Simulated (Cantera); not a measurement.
## Counterflow diffusion flame

A counterflow diffusion flame at 750 Torr, nozzles 20 mm apart: fuel side C2H4 = 1 (molar parts) at 400 K, oxidiser side O2 : N2 = 0.28 : 0.72 (molar parts) at 475 K, fuel mass flux 1.1 times the oxidiser's; mixture-averaged transport, no radiation.

Computed with Cantera and GRI-Mech 3.0 (53 species, 325 reactions). GRI-Mech 3.0 was tuned for natural gas; its chemistry of ethylene as a main component is partial and can be far from experiment. GRI-Mech 3.0 has no aromatics or soot, which form on the fuel side of real flames. The maximum strain rate includes the flame's own expansion and is several times the mean.

| oxidiser flux (kg/m²/s) | max strain (1/s) | mean strain (1/s) | T max (K) | peak x OH | peak x H | peak x NO | peak x CO | peak x C2H2 |
|---|---|---|---|---|---|---|---|---|
| 0.25 | 234 | 33.2 | 2493 | 0.0167 | 0.00811 | 0.00108 | 0.165 | 0.110 |
| 0.35 | 317 | 46.5 | 2474 | 0.0167 | 0.00848 | 0.000944 | 0.161 | 0.110 |
| 0.48 | 423 | 63.8 | 2457 | 0.0166 | 0.00881 | 0.000844 | 0.157 | 0.110 |
| 0.66 | 566 | 87.8 | 2442 | 0.0165 | 0.00917 | 0.000770 | 0.154 | 0.110 |
| 0.91 | 761 | 121 | 2427 | 0.0164 | 0.00955 | 0.000707 | 0.151 | 0.109 |
| 1.3 | 1060 | 173 | 2412 | 0.0163 | 0.0100 | 0.000649 | 0.147 | 0.109 |
| 1.7 | 1360 | 226 | 2398 | 0.0161 | 0.0104 | 0.000603 | 0.145 | 0.108 |
| 2.4 | 1870 | 319 | 2379 | 0.0157 | 0.0107 | 0.000541 | 0.142 | 0.107 |
| 3.3 | 2510 | 439 | 2359 | 0.0154 | 0.0111 | 0.000483 | 0.139 | 0.106 |
x: mole fraction; the columns are a selection and need not sum to one.
